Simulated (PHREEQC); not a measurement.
# Copper plating or etch bath: an equilibrium model

Consider water at 25 °C with 0.0078 mol CuSO4, 7e-05 mol H2SO4 and 0.0091 mol FeCl3 per kg of water. Closed to the air; pH follows from the charge balance.

All values are PHREEQC results (ion-association model, wateq4f.dat), not measurements.

Q: Give the saturation index SI = log(IAP/K) of Cu(OH)2 (Cu(OH)2), Chalcanthite (CuSO4:5H2O), Fe(OH)3(a) (Fe(OH)3), Tenorite (CuO), Goethite (FeOOH), before anything precipitates. Which could form?

A: Cu(OH)2 -5.90; Chalcanthite -2.82; Fe(OH)3(a) -0.57; Tenorite -4.88; Goethite +5.32. Supersaturated: Goethite. (pH 2.61.)

A positive SI says that a solid can form, not how fast.
